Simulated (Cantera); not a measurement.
Source: NASA polynomial tables (part measured, part estimated), evaluated in Cantera. Values are per mole of reaction as written; species without (g) are pure solids or liquids, kept so even where they would boil at 1 bar. VO: taken at fixed stoichiometry.

2 O3(g) + 6 VO → 3 V2O4, with ΔH° = -1974.5 kJ and ΔS° = -401.9 J/K at 300 K.

Q: How far is the shortcut ΔG° ≈ ΔH°(300 K) − T·ΔS°(300 K) from the full temperature-dependent value at 1073, 1273, 1473, 1673, 1873, 2073, 2273, 2473, 2673, 2873 K?

A: 
| T (K) | shortcut (kJ) | full (kJ) | difference (kJ) | difference in log10 K | condensed phases |
|---|---|---|---|---|---|
| 1073 | -1543.3 | -1611.6 | 68.4 | -3.33 | VO(s), V2O4(s) |
| 1273 | -1462.9 | -1551.5 | 88.6 | -3.63 | VO(s), V2O4(s) |
| 1473 | -1382.5 | -1491.2 | 108.7 | -3.85 | VO(s), V2O4(s) |
| 1673 | -1302.1 | -1430.7 | 128.5 | -4.01 | VO(s), V2O4(s) |
| 1873 | -1221.8 | -1380.0 | 158.2 | -4.41 | VO(s), V2O4(l) |
| 2073 | -1141.4 | -1355.1 | 213.8 | -5.39 | VO(l), V2O4(l) |
| 2273 | -1061.0 | -1301.9 | 240.9 | -5.54 | VO(l), V2O4(l) |
| 2473 | -980.6 | -1250.6 | 270.0 | -5.70 | VO(l), V2O4(l) |
| 2673 | -900.3 | -1201.1 | 300.8 | -5.88 | VO(l), V2O4(l) |
| 2873 | -819.9 | -1153.0 | 333.1 | -6.06 | VO(l), V2O4(l) |
The shortcut ignores heat capacities and the phase changes listed.
